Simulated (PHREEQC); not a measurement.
Nickel, zinc or cadmium bath: speciation

Make-up at 75 °C: 0.00099 mol/kgw ZnSO4, 0.0099 mol/kgw HCl and 0.0013 mol/kgw NaI. Closed to the air; pH follows from the charge balance.

All values are PHREEQC results (ion-association model, wateq4f.dat), not measurements.

This is a speciation only: nothing precipitates in the calculation.

Task: Predict the pH.

Result: pH 2.08.

Task: In which forms is S present?

Result: HSO4- 64 %, SO4-2 33 %, ZnSO4 3.4 % of the S.

At this temperature some constants are extrapolated from 25 °C, and those without enthalpy data are left unchanged.
